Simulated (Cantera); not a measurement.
Source: NASA polynomial tables (part measured, part estimated), evaluated in Cantera. Values are per mole of reaction as written; species without (g) are pure solids or liquids, kept so even where they would boil at 1 bar. FeS: taken at fixed stoichiometry.

2 FeS + CS2(g) → C + 2 FeS2

```tsv
T (K)	ΔH° (kJ)	ΔS° (J/K)	ΔG° (kJ)	log10 K
700	-273.5	-284.7	-74.2	5.54
750	-273.6	-284.9	-60.0	4.18
800	(withheld)	(withheld)	(withheld)	(withheld)
850	(withheld)	(withheld)	(withheld)	(withheld)
900	-273.2	-284.3	-17.3	1.00
950	(withheld)	(withheld)	(withheld)	(withheld)
```

Q: Some entries are withheld; supply them.

A: 
- 800, ΔH° (kJ): -273.6
- 800, ΔS° (J/K): -284.9
- 800, ΔG° (kJ): -45.7
- 800, log10 K: 2.98
- 850, ΔH° (kJ): -273.4
- 850, ΔS° (J/K): -284.7
- 850, ΔG° (kJ): -31.5
- 850, log10 K: 1.93
- 950, ΔH° (kJ): -272.8
- 950, ΔS° (J/K): -283.9
- 950, ΔG° (kJ): -3.0
- 950, log10 K: 0.17
